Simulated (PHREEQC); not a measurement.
PHREEQC input (ion-association model, wateq4f.dat):

```
SOLUTION 1
  temp 35
  units mmol/kgw
  pH 7 charge
  Se(6) 28
  Cl 48.25
  Fe(3) 16
END
```

Output (species under 1e-08 mol/kgw left out):

```
Initial solution 1.

-----------------------------Solution composition------------------------------

	Elements           Molality       Moles

	Cl                4.825e-02   4.825e-02
	Fe(3)             1.600e-02   1.600e-02
	Se(6)             2.800e-02   2.800e-02

----------------------------Description of solution----------------------------

                                       pH  =   1.444      Charge balance
                                       pe  =   4.000
                        Activity of water  =   0.998
                 Ionic strength (mol/kgw)  =   1.338e-01
                       Mass of water (kg)  =   1.000e+00
                 Total alkalinity (eq/kg)  =  -8.825e-02
                       Temperature (°C)  =  35.00
                  Electrical balance (eq)  =   1.197e-15
 Percent error, 100*(Cat-|An|)/(Cat+|An|)  =   0.00
                               Iterations  =  11
                                  Total H  = 1.110723e+02
                                  Total O  = 5.562000e+01

----------------------------Distribution of species----------------------------

                                               Log       Log       Log    mole V
   Species          Molality    Activity  Molality  Activity     Gamma  cm³/mol

   H+              4.438e-02   3.599e-02    -1.353    -1.444    -0.091      0.00
   H2O             5.551e+01   9.978e-01     1.744    -0.001     0.000     18.12
Cl            4.825e-02
   Cl-             4.262e-02   3.149e-02    -1.370    -1.502    -0.131     (0)
   FeCl+2          5.153e-03   1.732e-03    -2.288    -2.762    -0.474     (0)
   FeCl2+          2.353e-04   1.792e-04    -3.628    -3.747    -0.118     (0)
   FeCl3           5.473e-07   5.644e-07    -6.262    -6.248     0.013     (0)
Fe(3)         1.600e-02
   Fe+3            8.833e-03   1.340e-03    -2.054    -2.873    -0.819     (0)
   FeCl+2          5.153e-03   1.732e-03    -2.288    -2.762    -0.474     (0)
   FeOH+2          1.262e-03   4.239e-04    -2.899    -3.373    -0.474     (0)
   Fe2(OH)2+4      2.524e-04   3.242e-06    -3.598    -5.489    -1.891     (0)
   FeCl2+          2.353e-04   1.792e-04    -3.628    -3.747    -0.118     (0)
   Fe(OH)2+        7.318e-06   5.616e-06    -5.136    -5.251    -0.115     (0)
   Fe3(OH)4+5      1.405e-06   1.558e-09    -5.852    -8.807    -2.955     (0)
   FeCl3           5.473e-07   5.644e-07    -6.262    -6.248     0.013     (0)
Se(6)         2.800e-02
   SeO4-2          1.435e-02   4.830e-03    -1.843    -2.316    -0.473     (0)
   HSeO4-          1.365e-02   1.040e-02    -1.865    -1.983    -0.118     (0)

------------------------------Saturation indices-------------------------------

  Phase               SI** log IAP   log K(308 K,   1 atm)

  Fe(OH)2.7Cl.3     3.61      0.57   -3.04  Fe(OH)2.7Cl0.3
  Fe(OH)3(a)       -3.44      1.46    4.89  Fe(OH)3
  Goethite          2.80      1.46   -1.34  FeOOH
  H2(g)           -10.89    -14.08   -3.19  H2
  H2O(g)           -1.26     -0.00    1.26  H2O
  Hematite          7.66      2.91   -4.74  Fe2O3
  Maghemite        -3.47      2.91    6.39  Fe2O3
  O2(g)           -58.14    -61.10   -2.96  O2

**For a gas, SI = log10(fugacity). Fugacity = pressure * phi / 1 atm.
  For ideal gases, phi = 1.
```

This is a speciation only: nothing precipitates in the calculation. The solution is supersaturated, for example in Hematite (slow to form), Goethite (slow to form), so a real one may precipitate; this is no full list. Complexes and solids missing from the database can't appear. Rows of some solids may be left out of the saturation table. The pe isn't typed and stays at its default of 4, so the indices of metals, sulfur and redox gases mean little. Solids whose constants lack an enthalpy keep their 25 °C log K in the table.
